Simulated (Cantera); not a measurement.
A closed system holds: 1 mol AlN, 0.17 mol H2O, a varied amount of H2, held at 24.0 Pa.

These are equilibrium values from Cantera (NASA tables, ideal gas, pure condensed phases), not measurements of a reactor. Candidate condensed phases: Al, AlN, Al2O3, H2O; 35 gas species. Mutual solubility and eutectic melting of coexisting phases are not modelled. Condensed phases not in the tables: aluminium oxynitride. The numbers say what is thermodynamically allowed, not how fast it happens.

Stable condensed phases, one row left out:

```
T in °C \ n(H2) in mol
          43  67  92 120 140 170 190 210
   1827    A   A   A   A   A   A   A   A
   1752    A   A   A   A   A   A   A   A
   1602    A   B   B   B   B   B   B   B
   1527    A   B   B   B   B   B   B   B
   1452    A   A   B   B   B   B   B   B
   1377    A   A   A   B   B   B   B   B
   1302    C   C   C   C   C   C   B   B
   1227    C   C   C   C   C   C   C   C
   1152    C   C   C   C   C   C   C   C
   1077    C   C   C   C   C   C   C   C
```

A: gas only; B: Al2O3; C: AlN + Al2O3.

### Question
Give the row for 1677 °C.

### Answer
43: Al2O3; 67: Al2O3; 92: gas only; 120: gas only; 140: gas only; 170: gas only; 190: gas only; 210: gas only.
